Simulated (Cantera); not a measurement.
Cantera with NASA thermochemical tables; ideal gases at 1 bar, condensed phases pure. Values are per mole of reaction as written; species without (g) are pure solids or liquids, kept so even where they would boil at 1 bar. NbO: taken at fixed stoichiometry.

Nb + 3 H₂(g) + N₂O(g) ⇌ 2 NH₃(g) + NbO, with ΔH° = -593.2 kJ and ΔS° = -217.2 J/K at 300 K.

How far is the shortcut ΔG° ≈ ΔH°(300 K) − T·ΔS°(300 K) from the full temperature-dependent value at 1900, 2000, 2100, 2200, 2300, 2400, 2500, 2600, 2700, 2800, 2900 K?


```json
[
 {"T (K)": "1900", "shortcut (kJ)": "-180.6", "full (kJ)": "-135.6", "difference (kJ)": "-45.0", "difference in log10 K": "1.24", "condensed phases": "Nb(s), NbO(s)"},
 {"T (K)": "2000", "shortcut (kJ)": "-158.9", "full (kJ)": "-110.7", "difference (kJ)": "-48.2", "difference in log10 K": "1.26", "condensed phases": "Nb(s), NbO(s)"},
 {"T (K)": "2100", "shortcut (kJ)": "-137.2", "full (kJ)": "-85.8", "difference (kJ)": "-51.4", "difference in log10 K": "1.28", "condensed phases": "Nb(s), NbO(s)"},
 {"T (K)": "2200", "shortcut (kJ)": "-115.5", "full (kJ)": "-60.9", "difference (kJ)": "-54.5", "difference in log10 K": "1.29", "condensed phases": "Nb(s), NbO(s)"},
 {"T (K)": "2300", "shortcut (kJ)": "-93.7", "full (kJ)": "-39.6", "difference (kJ)": "-54.1", "difference in log10 K": "1.23", "condensed phases": "Nb(s), NbO(l)"},
 {"T (K)": "2400", "shortcut (kJ)": "-72.0", "full (kJ)": "-18.7", "difference (kJ)": "-53.3", "difference in log10 K": "1.16", "condensed phases": "Nb(s), NbO(l)"},
 {"T (K)": "2500", "shortcut (kJ)": "-50.3", "full (kJ)": "2.2", "difference (kJ)": "-52.5", "difference in log10 K": "1.10", "condensed phases": "Nb(s), NbO(l)"},
 {"T (K)": "2600", "shortcut (kJ)": "-28.6", "full (kJ)": "23.1", "difference (kJ)": "-51.6", "difference in log10 K": "1.04", "condensed phases": "Nb(s), NbO(l)"},
 {"T (K)": "2700", "shortcut (kJ)": "-6.9", "full (kJ)": "43.9", "difference (kJ)": "-50.8", "difference in log10 K": "0.98", "condensed phases": "Nb(s), NbO(l)"},
 {"T (K)": "2800", "shortcut (kJ)": "14.8", "full (kJ)": "65.2", "difference (kJ)": "-50.3", "difference in log10 K": "0.94", "condensed phases": "Nb(l), NbO(l)"},
 {"T (K)": "2900", "shortcut (kJ)": "36.6", "full (kJ)": "86.9", "difference (kJ)": "-50.4", "difference in log10 K": "0.91", "condensed phases": "Nb(l), NbO(l)"}
]
```
The shortcut ignores heat capacities and the phase changes listed.
